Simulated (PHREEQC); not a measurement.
PHREEQC input (ion-association model, phreeqc.dat):

```
SOLUTION 1
  temp 25
  units mmol/kgw
  pH 7 charge
  S(6) 5.063
  Mg 0.063
END
```

Output (species under 1e-10 mol/kgw left out):

```
Initial solution 1.

-----------------------------Solution composition------------------------------

	Elements           Molality       Moles

	Mg                6.300e-05   6.300e-05
	S(6)              5.063e-03   5.063e-03

----------------------------Description of solution----------------------------

                                       pH  =   2.125      Charge balance
                                       pe  =   4.000
    Specific Conductance (µS/cm,  25°C)  = 3216
                        Density (g/cm³)  =   0.99742
                               Volume (L)  =   1.00308
                        Activity of water  =   1.000
                 Ionic strength (mol/kgw)  =   1.170e-02
                       Mass of water (kg)  =   1.000e+00
                 Total alkalinity (eq/kg)  =  -1.000e-02
                       Temperature (°C)  =  25.00
                  Electrical balance (eq)  =   5.109e-16
 Percent error, 100*(Cat-|An|)/(Cat+|An|)  =   0.00
                               Iterations  =  10
                                  Total H  = 1.110224e+02
                                  Total O  = 5.552647e+01

----------------------------Distribution of species----------------------------

                                               Log       Log       Log    mole V
   Species          Molality    Activity  Molality  Activity     Gamma  cm³/mol

   H+              8.255e-03   7.498e-03    -2.083    -2.125    -0.042      0.00
   H2O             5.551e+01   9.998e-01     1.744    -0.000     0.000     18.07
Mg            6.300e-05
   Mg+2            4.739e-05   3.115e-05    -4.324    -4.507    -0.182    -21.59
   MgSO4           1.561e-05   1.565e-05    -4.807    -4.806     0.001      5.84
S(6)          5.063e-03
   SO4-2           3.303e-03   2.143e-03    -2.481    -2.669    -0.188     14.80
   HSO4-           1.745e-03   1.562e-03    -2.758    -2.806    -0.048     40.35
   MgSO4           1.561e-05   1.565e-05    -4.807    -4.806     0.001      5.84

------------------------------Saturation indices-------------------------------

  Phase               SI** log IAP   log K(298 K,   1 atm)

  H2(g)           -12.30    -15.40   -3.10  H2
  H2O(g)           -1.50     -0.00    1.50  H2O
  O2(g)           -58.69    -61.58   -2.89  O2

**For a gas, SI = log10(fugacity). Fugacity = pressure * phi / 1 atm.
  For ideal gases, phi = 1.
```

Precipitation was switched off in this run. Rows of some solids may be left out of the saturation table. The pe isn't typed and stays at its default of 4, so the indices of metals, sulfur and redox gases mean little.
